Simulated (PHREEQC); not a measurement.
## Acid mine or pickling water: an equilibrium model

Model water analysis in mg/kgw, 25 °C, pH 3.34: Na 2400; K 8.14; Ca 351; Mg 250; Cl 287; S(6) as SO4 6300; Ba 2.75; Sr 7.79; B 16.

Cl is adjusted to close the charge balance.
Valence states are taken as typed.

All values are PHREEQC results (Pitzer model, pitzer.dat), not measurements.

Each row changes one thing in this solution. Precipitation was switched off in this run.

```csv
case,HSO4- (mol/kgw),B(OH)4- (mol/kgw),CaB(OH)4+ (mol/kgw),MgB(OH)4+ (mol/kgw),MgOH+ (mol/kgw),SI of Celestite (SrSO4),SI of Gypsum (CaSO4:2H2O)
as made,0.000850,2.86e-9,1.81e-10,1.48e-10,1.07e-11,-0.01,-0.09
all concentrations times 3 at the same typed pH,(withheld),(withheld),1.22e-9,1.04e-9,2.56e-11,+0.47,+0.38
Mg from 250 to 750 mg/kgw,(withheld),3.11e-9,(withheld),4.71e-10,(withheld),-0.06,-0.14
```

Complete the blanks.


- all concentrations times 3 at the same typed pH, HSO4- (mol/kgw): 0.00153
- all concentrations times 3 at the same typed pH, B(OH)4- (mol/kgw): 1.08e-8
- Mg from 250 to 750 mg/kgw, HSO4- (mol/kgw): 0.000710
- Mg from 250 to 750 mg/kgw, CaB(OH)4+ (mol/kgw): 1.99e-10
- Mg from 250 to 750 mg/kgw, MgOH+ (mol/kgw): 3.24e-11

Species that the database lacks are ignored. Some of these states are supersaturated (in Barite, Celestite, for instance).
